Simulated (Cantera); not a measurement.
Input (Python, Cantera):

```python
import numpy as np
import cantera as ct

gas = ct.Solution("gri30.yaml")
gas.TPX = 1350, 300000, {'C2H4': 1, 'O2': 2.73, 'N2': 32.7}
reactor = ct.IdealGasReactor(gas, energy="on", clone=False)
net = ct.ReactorNet([reactor])
net.rtol, net.atol = 1e-08, 1e-16
show = ['C2H4', 'O2', 'NO2', 'HCO', 'O']
times = np.geomspace(1e-06, 0.6, 11)

steps = ct.SolutionArray(gas, extra=["t"])
rows = []
print(f"{'t/s':>10s}{'T/K':>9s}{'P/Pa':>11s}" + "".join(f"{s:>11s}" for s in show))
for t in times:
    while net.time < t:
        t_next = net.step()
        steps.append(gas.state, t=t_next)
    rows.append([np.interp(t, steps.t, y) for y in (steps.T, steps.P, *steps(*show).X.T)])
    print(f"{t:10.3e}{rows[-1][0]:9.1f}{rows[-1][1]:11.4g}" + "".join(f"{x:11.3e}" for x in rows[-1][2:]))
rate = np.gradient(steps.T, steps.t)
print("integrator steps:", len(steps.t))
if steps.T.max() > steps.T[0] + 200:
    print(f"time of steepest temperature rise: {steps.t[rate.argmax()]:.4e} s")
gas.TPX = 1350, 300000, {'C2H4': 1, 'O2': 2.73, 'N2': 32.7}
gas.equilibrate("UV")
print(f"equilibrium (UV): T = {gas.T:.1f} K  " + "  ".join(f"{s} {gas[s].X[0]:.3e}" for s in show))
```

Result:

```
       t/s      T/K       P/Pa       C2H4         O2        NO2        HCO          O
 1.000e-06   1350.0      3e+05  2.745e-02  7.494e-02  1.585e-28  1.514e-12  6.320e-12
 3.783e-06   1350.0      3e+05  2.745e-02  7.494e-02  1.511e-26  7.755e-12  3.369e-11
 1.431e-05   1350.0      3e+05  2.745e-02  7.494e-02  2.627e-23  2.304e-10  1.008e-09
 5.413e-05   1493.8  3.348e+05  1.619e-02  6.104e-02  3.574e-10  4.436e-05  1.275e-04
 2.048e-04   2348.0  5.288e+05  1.017e-23  3.190e-03  3.487e-08  2.216e-08  6.358e-04
 7.746e-04   2411.4  5.411e+05  6.098e-24  1.042e-03  3.928e-08  6.103e-09  1.522e-04
 2.930e-03   2416.3   5.42e+05  6.586e-24  7.961e-04  6.201e-08  5.073e-09  1.149e-04
 1.108e-02   2412.6  5.413e+05  7.429e-24  7.346e-04  1.199e-07  5.158e-09  1.085e-04
 4.193e-02   2410.2  5.407e+05  8.038e-24  6.964e-04  1.557e-07  5.217e-09  1.045e-04
 1.586e-01   2410.1  5.407e+05  8.055e-24  6.954e-04  1.567e-07  5.219e-09  1.044e-04
 6.000e-01   2410.1  5.407e+05  8.055e-24  6.954e-04  1.567e-07  5.219e-09  1.044e-04
integrator steps: 1733
time of steepest temperature rise: 6.2517e-05 s
equilibrium (UV): T = 2410.1 K  C2H4 8.668e-24  O2 6.954e-04  NO2 1.567e-07  HCO 5.219e-09  O 1.044e-04
```

Model: GRI-Mech 3.0 (53 species, 325 reactions), integrated in Cantera. GRI-Mech 3.0 was tuned for natural gas; its chemistry of ethylene as a main component is partial and can be far from experiment.
